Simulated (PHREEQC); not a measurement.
PHREEQC input (ion-association model, wateq4f.dat):

```
SOLUTION 1
  temp 35
  units mmol/kgw
  pH 7 charge
  S(6) 14.78
  Zn 10
  Fe(3) 1.32
END
```

Output (species under 1e-10 mol/kgw left out):

```
Initial solution 1.

-----------------------------Solution composition------------------------------

	Elements           Molality       Moles

	Fe(3)             1.320e-03   1.320e-03
	S(6)              1.478e-02   1.478e-02
	Zn                1.000e-02   1.000e-02

----------------------------Description of solution----------------------------

                                       pH  =   2.481      Charge balance
                                       pe  =   4.000
                        Activity of water  =   1.000
                 Ionic strength (mol/kgw)  =   3.279e-02
                       Mass of water (kg)  =   1.000e+00
                 Total alkalinity (eq/kg)  =  -8.240e-03
                       Temperature (°C)  =  35.00
                  Electrical balance (eq)  =   1.279e-17
 Percent error, 100*(Cat-|An|)/(Cat+|An|)  =   0.00
                               Iterations  =  11
                                  Total H  = 1.110183e+02
                                  Total O  = 5.556547e+01

----------------------------Distribution of species----------------------------

                                               Log       Log       Log    mole V
   Species          Molality    Activity  Molality  Activity     Gamma  cm³/mol

   H+              3.801e-03   3.302e-03    -2.420    -2.481    -0.061      0.00
   H2O             5.551e+01   9.996e-01     1.744    -0.000     0.000     18.12
Fe(3)         1.320e-03
   FeSO4+          1.033e-03   8.748e-04    -2.986    -3.058    -0.072     (0)
   FeOH+2          1.082e-04   5.556e-05    -3.966    -4.255    -0.290     (0)
   Fe(SO4)2-       9.448e-05   7.959e-05    -4.025    -4.099    -0.074     (0)
   Fe+3            5.709e-05   1.608e-05    -4.243    -4.794    -0.550     (0)
   FeHSO4+2        1.555e-05   7.832e-06    -4.808    -5.106    -0.298     (0)
   Fe(OH)2+        9.469e-06   8.040e-06    -5.024    -5.095    -0.071     (0)
   Fe2(OH)2+4      8.668e-07   5.571e-08    -6.062    -7.254    -1.192     (0)
   Fe3(OH)4+5      2.792e-09   3.832e-11    -8.554   -10.417    -1.862     (0)
   Fe(OH)3         4.744e-10   4.780e-10    -9.324    -9.321     0.003     (0)
S(6)          1.478e-02
   SO4-2           7.823e-03   4.004e-03    -2.107    -2.397    -0.291     (0)
   ZnSO4           3.396e-03   3.421e-03    -2.469    -2.466     0.003     (0)
   HSO4-           1.912e-03   1.613e-03    -2.718    -2.792    -0.074     (0)
   FeSO4+          1.033e-03   8.748e-04    -2.986    -3.058    -0.072     (0)
   Zn(SO4)2-2      2.053e-04   1.034e-04    -3.688    -3.986    -0.298     (0)
   Fe(SO4)2-       9.448e-05   7.959e-05    -4.025    -4.099    -0.074     (0)
   FeHSO4+2        1.555e-05   7.832e-06    -4.808    -5.106    -0.298     (0)
Zn            1.000e-02
   Zn+2            6.399e-03   3.383e-03    -2.194    -2.471    -0.277     (0)
   ZnSO4           3.396e-03   3.421e-03    -2.469    -2.466     0.003     (0)
   Zn(SO4)2-2      2.053e-04   1.034e-04    -3.688    -3.986    -0.298     (0)
   ZnOH+           2.777e-09   2.339e-09    -8.556    -8.631    -0.074     (0)

------------------------------Saturation indices-------------------------------

  Phase               SI** log IAP   log K(308 K,   1 atm)

  Bianchite        -3.10     -4.87   -1.77  ZnSO4:6H2O
  Fe(OH)3(a)       -2.24      2.65    4.89  Fe(OH)3
  Goethite          3.99      2.65   -1.34  FeOOH
  Goslarite        -2.99     -4.87   -1.88  ZnSO4:7H2O
  H2(g)           -12.96    -16.15   -3.19  H2
  H2O(g)           -1.26     -0.00    1.26  H2O
  Hematite         10.04      5.30   -4.74  Fe2O3
  JarositeH        -0.07     -6.77   -6.70  (H3O)Fe3(SO4)2(OH)6
  Maghemite        -1.09      5.30    6.39  Fe2O3
  O2(g)           -53.99    -56.95   -2.96  O2
  Zincite(c)       -8.13      2.49   10.62  ZnO
  Zincosite        -7.42     -4.87    2.55  ZnSO4
  Zn(OH)2-a        -9.96      2.49   12.45  Zn(OH)2
  Zn(OH)2-b        -9.26      2.49   11.75  Zn(OH)2
  Zn(OH)2-c        -9.71      2.49   12.20  Zn(OH)2
  Zn(OH)2-e        -9.01      2.49   11.50  Zn(OH)2
  Zn(OH)2-g        -9.22      2.49   11.71  Zn(OH)2
  Zn2(OH)2SO4      -9.88     -2.38    7.50  Zn2(OH)2SO4
  Zn3O(SO4)2      -24.79     -7.24   17.55  ZnO:2ZnSO4
  Zn4(OH)6SO4     -25.79      2.61   28.40  Zn4(OH)6SO4
  ZnMetal         -35.35    -10.47   24.88  Zn
  ZnO(a)           -8.82      2.49   11.31  ZnO
  ZnSO4:H2O        -4.05     -4.87   -0.82  ZnSO4:H2O

**For a gas, SI = log10(fugacity). Fugacity = pressure * phi / 1 atm.
  For ideal gases, phi = 1.
```

Precipitation was switched off in this run. The solution is supersaturated, for example in Hematite (slow to form), Goethite (slow to form), so a real one may precipitate; this is no full list. Rows of some solids may be left out of the saturation table. The pe isn't typed and stays at its default of 4, so the indices of metals, sulfur and redox gases mean little. Solids whose constants lack an enthalpy keep their 25 °C log K in the table.
